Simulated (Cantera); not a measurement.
Dilute partial oxidation

A perfectly stirred reactor is fed with 0.436 % C₂H₆, 0.476 % O₂, 99.1 % N₂, at 1.01 bar; it is held at 1300 K, and followed from long to short residence time.

Detailed kinetics in Cantera: GRI-Mech 3.0 (53 species, 325 reactions).

| τ (s) | x C₂H₆ | x O₂ | x H₂ | x H₂O | x C₂H | x NO₂ |
|---|---|---|---|---|---|---|
| 1.5 | 2.44e-5 | 0.000229 | 0.00606 | 0.00381 | 3.65e-10 | 2.21e-12 |
| 0.45 | 4.58e-5 | 0.000388 | 0.00603 | 0.00368 | 6.49e-10 | 5.01e-12 |
| 0.13 | 9.36e-5 | 0.000687 | 0.00589 | 0.00338 | 1.10e-9 | 1.09e-11 |
| 0.040 | 0.000200 | 0.00121 | 0.00553 | 0.00290 | 1.63e-9 | 2.07e-11 |
| 0.012 | 0.000473 | 0.00213 | 0.00473 | 0.00215 | 2.00e-9 | 3.22e-11 |
| 0.0035 | 0.00124 | 0.00349 | 0.00320 | 0.00112 | 1.33e-9 | 2.51e-11 |
| 0.0010 | 0.00292 | 0.00450 | 0.00122 | 0.000289 | 1.62e-10 | 4.15e-12 |
| 0.00030 | 0.00402 | 0.00472 | 0.000267 | 4.88e-5 | 4.32e-12 | <1e-12 |
x: mole fraction; the columns are a selection and need not sum to one.
